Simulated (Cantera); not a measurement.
A perfectly stirred reactor is fed with C₂H₆ : O₂ : N₂ = 1 : 7 : 26.3 (molar parts), equivalence ratio 0.50, at 620000 Pa; it is adiabatic with a 325 K inlet, and is followed from long to short residence time, starting on the burning branch (τ in s: 0.17, 0.065, 0.025, 0.0097, 0.0038, 0.0015, 0.00056, 0.00022, 8.5e-05, 3.3e-05, 1.3e-05).

Computed with Cantera and GRI-Mech 3.0 (53 species, 325 reactions).

Problem. What does this change do: inlet temperature 325 to 650 K?

Solution. 
```
quantity                                                                      before                                after
------------------------------------------------  ----------------------------------  -----------------------------------
blow-out, bracketed by the residence times tried  burning at 3.80 ms, out at 1.50 ms  burning at 0.220 ms, out at 85.0 µs
x(C₂H₆) at τ = 0.170 s                                                       1.67e-6                              3.64e-7
x(O₂) at τ = 0.170 s                                                           0.101                                0.100
x(CO) at τ = 0.170 s                                                        0.000146                              6.59e-5
x(C₂H) at τ = 0.170 s                                                       8.99e-11                             2.63e-10
x(CH₄) at τ = 0.170 s                                                        1.18e-7                              1.07e-7
x(C₂H₆) at τ = 1.50 ms                                                        0.0292                              1.26e-5
x(O₂) at τ = 1.50 ms                                                           0.204                                0.101
x(CO) at τ = 1.50 ms                                                          <1e-12                              0.00178
x(C₂H) at τ = 1.50 ms                                                         <1e-12                              6.95e-9
x(CH₄) at τ = 1.50 ms                                                         <1e-12                              1.05e-6
```
